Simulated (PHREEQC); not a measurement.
Predominance of Cu at 25 °C: total Cu 2e-05 mol/kgw, S(6) 0.00029, in an inert sodium salt; pH is set by adding NaOH or an inert acid, and the ionic strength runs from 0.10 to 0.63 mol/kgw over the map. No CO2 enters from the air. The second axis is log10 of total C(4) in mol/kgw; Cu is present as Cu(2), under 0.21 atm of O2. Only these solids could form: Tenorite, Malachite, Brochantite, Antlerite, Chalcanthite.  Each point names the form that holds most of the Cu.

All values are PHREEQC results (ion-association model, wateq4f.dat), not measurements.

```
log total C(4) | pH from 1 to 13 in steps of 0.75
    -1 | 2  2  2  2  2  2  4  4  3  3  3  1  1  1  1  1  1
  -1.5 | 2  2  2  2  2  2  2  4  3  3  1  1  1  1  1  1  1
    -2 | 2  2  2  2  2  2  2  2  3  3  1  1  1  1  1  1  1
  -2.5 | 2  2  2  2  2  2  2  2  3  1  1  1  1  1  1  1  1
    -3 | 2  2  2  2  2  2  2  2  1  1  1  1  1  1  1  1  1
  -3.5 | 2  2  2  2  2  2  2  2  1  1  1  1  1  1  1  1  1
    -4 | 2  2  2  2  2  2  2  2  1  1  1  1  1  1  1  1  1
  -4.5 | 2  2  2  2  2  2  2  2  1  1  1  1  1  1  1  1  1
    -5 | 2  2  2  2  2  2  2  2  1  1  1  1  1  1  1  1  1
  -5.5 | 2  2  2  2  2  2  2  2  1  1  1  1  1  1  1  1  1
    -6 | 2  2  2  2  2  2  2  2  1  1  1  1  1  1  1  1  1
  -6.5 | 2  2  2  2  2  2  2  2  1  1  1  1  1  1  1  1  1
    -7 | 2  2  2  2  2  2  2  2  1  1  1  1  1  1  1  1  1
```

Key: 1 = Tenorite (solid), 2 = Cu+2, 3 = Malachite (solid), 4 = CuHCO3+.

Phases and species missing from the database can't appear, and slow reactions may keep a real system off this map.
